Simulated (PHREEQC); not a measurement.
A made-up water analysis in mmol/kgw, 25 °C, pH 6.23, pe 11.2: Na 0.813; K 0.305; Ca 1.61; Mg 0.0576; Cl 1.49; S(6) 0.912; Alkalinity (meq/kgw) 1.19; N(5) 0.00537; O(0) (counted as O atoms) 0.0111; Ba 0.00797.

Valence states are taken as typed.

Computed with PHREEQC (ion-association model, phreeqc.dat).

No solid was allowed to form.

Task: What ionic strength does the model give?

Result: ionic strength 0.00658 mol/kgw.

Task: In which forms is Ba present?

Result: Ba+2 83 %, BaSO4 17 %, BaHCO3+ 0.7 % of the Ba.

Examples of supersaturated solids here: Barite. Others may be too.
